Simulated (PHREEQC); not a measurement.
Solution (83 °C): 0.011 mol/kgw Ca(OH)2, 0.012 mol/kgw SrCl2 and 0.067 mol/kgw H2SO4. It is in equilibrium with CO2 at log p = -3.5 (atm). Otherwise closed; pH follows from the charge balance.

All values are PHREEQC results (Pitzer model, pitzer.dat), not measurements.

This is a speciation only: nothing precipitates in the calculation.

**Question.** Estimate the pH.

**Answer.** pH 1.37.

**Question.** In which forms is S present?

**Answer.** HSO4- 84 %, SO4-2 16 % of the S.

Saturation is exceeded, for instance for Celestite; the values hold only as long as no solid forms. Species that the database lacks are ignored. Constants without temperature data keep their 25 °C values here.
